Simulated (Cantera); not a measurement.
# Reactions in the system H-N-Nb-O

Source: NASA polynomial tables (part measured, part estimated), evaluated in Cantera. Values are per mole of reaction as written; species without (g) are pure solids or liquids, kept so even where they would boil at 1 bar. NbO: taken at fixed stoichiometry.

3 OH(g) + 5 NbO + NO2(g) ⇌ 5 NbO2(g) + NH3(g)

| T (K) | ΔH° (kJ) | ΔS° (J/K) | ΔG° (kJ) | log10 K |
|---|---|---|---|---|
| 1373 | 825.5 | 429.7 | 235.5 | -8.96 |
| 1398 | 823.5 | 428.3 | 224.8 | -8.40 |
| 1423 | 821.4 | 426.8 | 214.1 | -7.86 |
| 1448 | 819.4 | 425.4 | 203.4 | -7.34 |
| 1473 | 817.3 | 423.9 | 192.8 | -6.84 |
| 1498 | 815.2 | 422.5 | 182.3 | -6.35 |
| 1523 | 813.0 | 421.1 | 171.7 | -5.89 |
| 1548 | 810.9 | 419.7 | 161.2 | -5.44 |
